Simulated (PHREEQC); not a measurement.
Part of a PHREEQC output (ion-association model, wateq4f.dat) (species under 1e-09 mol/kgw left out):

```
Initial solution 1.

-----------------------------Solution composition------------------------------

	Elements           Molality       Moles

	I                 1.500e+00   1.500e+00
	Li                1.500e+00   1.500e+00
	Mn(2)             5.300e-04   5.300e-04
	N(-3)             1.600e-02   1.600e-02
	S(6)              5.300e-04   5.300e-04

----------------------------Description of solution----------------------------

                                       pH  =   9.061      Charge balance
                                       pe  =   4.000
                        Activity of water  =   0.949
                 Ionic strength (mol/kgw)  =   1.502e+00
                       Mass of water (kg)  =   1.000e+00
                 Total alkalinity (eq/kg)  =   1.600e-02
                       Temperature (°C)  =  85.00
                  Electrical balance (eq)  =  -5.198e-16
 Percent error, 100*(Cat-|An|)/(Cat+|An|)  =  -0.00
                               Iterations  =   8
                                  Total H  = 1.110620e+02
                                  Total O  = 5.550914e+01

----------------------------Distribution of species----------------------------

                                               Log       Log       Log    mole V
   Species          Molality    Activity  Molality  Activity     Gamma  cm³/mol

   OH-             6.415e-04   3.301e-04    -3.193    -3.481    -0.289     (0)
   H+              1.227e-09   8.699e-10    -8.911    -9.061    -0.149      0.00
   H2O             5.551e+01   9.487e-01     1.744    -0.023     0.000     18.60
I             1.500e+00
   I-              1.500e+00   1.313e+00     0.176     0.118    -0.058     (0)
Li            1.500e+00
   Li+             1.500e+00   9.403e-01     0.176    -0.027    -0.203     (0)
   LiSO4-          2.230e-04   1.313e-04    -3.652    -3.882    -0.230     (0)
Mn(2)         5.300e-04
   Mn+2            3.698e-04   5.715e-05    -3.432    -4.243    -0.811     (0)
   MnOH+           1.596e-04   9.395e-05    -3.797    -4.027    -0.230     (0)
   MnSO4           5.964e-07   8.429e-07    -6.224    -6.074     0.150     (0)
N(-3)         1.600e-02
   NH3             1.520e-02   1.520e-02    -1.818    -1.818     0.000     (0)
   NH4+            8.006e-04   7.008e-04    -3.097    -3.154    -0.058     (0)
   NH4SO4-         4.906e-07   2.888e-07    -6.309    -6.539    -0.230     (0)
S(6)          5.300e-04
   SO4-2           3.059e-04   3.199e-05    -3.514    -4.495    -0.981     (0)
   LiSO4-          2.230e-04   1.313e-04    -3.652    -3.882    -0.230     (0)
   MnSO4           5.964e-07   8.429e-07    -6.224    -6.074     0.150     (0)
   NH4SO4-         4.906e-07   2.888e-07    -6.309    -6.539    -0.230     (0)

------------------------------Saturation indices-------------------------------

  Phase               SI** log IAP   log K(358 K,   1 atm)

  Birnessite       -3.65     39.95   43.60  MnO2
  H2(g)           -26.12    -29.49   -3.37  H2
  H2O(g)           -0.24     -0.02    0.22  H2O
  Hausmannite      18.99     67.66   48.67  Mn3O4
  Manganite         1.55     26.89   25.34  MnOOH
  MnSO4            -9.51     -8.74    0.77  MnSO4
  NH3(g)           -2.58     -1.82    0.77  NH3
  Nsutite          -2.61     39.95   42.56  MnO2
  O2(g)           -14.22    -17.33   -3.11  O2
  Pyrochroite      -1.37     13.83   15.20  Mn(OH)2
  Pyrolusite        6.57     39.95   33.38  MnO2

**For a gas, SI = log10(fugacity). Fugacity = pressure * phi / 1 atm.
  For ideal gases, phi = 1.
```

**Question.** What share of the S does its main species hold, and what mean charge does dissolved S carry?

**Answer.** SO4-2 holds 58 % of the S; over all its species the charge per S is -1.58.

This is a speciation only: nothing precipitates in the calculation. Ionic strength above about 0.7 mol/kgw puts this run outside the model's range. At this temperature some constants are extrapolated from 25 °C, and those without enthalpy data are left unchanged. Rows of some solids may be left out of the saturation table. The pe isn't typed and stays at its default of 4, so the indices of metals, sulfur and redox gases mean little. Solids whose constants lack an enthalpy keep their 25 °C log K in the table.
